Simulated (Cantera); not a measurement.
Input (Python, Cantera) and output of one run.

```python
import numpy as np
import cantera as ct

gas_names = [...]  # 140 gases of nasa_gas.yaml made of C, Fe, H, N, O
cond_names = """
    C(gr) C6H6(L) C7H8(L) C8H18(L),n-octa Fe(a) Fe(c) Fe(d) Fe(L) FeC5O5(L) FeO(s) FeO(L) Fe(OH)2(s)
    Fe(OH)3(s) Fe2O3(s) Fe3O4(s) H2O(s) H2O(L)
""".split()


# ... load() reads the species with a 1 bar reference pressure and builds the phases ...
atoms = {
    'Fe': {'Fe': 1},
    'NH3': {'N': 1, 'H': 3},
    'CO': {'C': 1, 'O': 1},
}
top_T = {'C(gr)': 4500, 'Fe2O3(s)': 1830, 'Fe3O4(s)': 1870}  # K; cautious upper limits of use, not melting points


# ... equilibrate(T, P, feed) seeds the gas with the atoms and calls Mixture.equilibrate('TP', solver="vcs", rtol=1e-11, max_steps=5000) ...
results = []
feed = {'Fe': 1, 'NH3': 0.16, 'CO': 67}  # mol
T = 1023.15  # K
P = 13332.2  # Pa
mix = equilibrate(T, P, feed)
results.append((T, P, feed, dict(zip(mix.species_names, mix.species_moles))))
x = sorted(zip(gas.X, gas.species_names), reverse=True)
print(f"T = {T:g} K  P = {P:g} Pa  gas = {mix.phase_moles(0):.4g} mol")
print("   x: " + "  ".join(f"{s} {v:.3e}" for v, s in x if v > 1e-05))
print("   condensed (mol): " + ("  ".join(f"{mix.phase(i).name} {mix.phase_moles(i):.4g}"
      for i in range(1, mix.n_phases) if mix.phase_moles(i) > 1e-12) or "none"))
```

It prints:

```
T = 1023.15 K  P = 13332.2 Pa  gas = 64.53 mol
   x: CO 9.519e-01  CO2 4.309e-02  H2 3.594e-03  N2 1.240e-03  H2O 1.246e-04
   condensed (mol): C(gr) 2.789  Fe(a) 1
```

Method: chemical equilibrium by Gibbs-energy minimisation in Cantera with the NASA 1993 tables (ideal gas, pure condensed phases). Condensed phases not in the tables: cementite and carbon dissolved in iron.
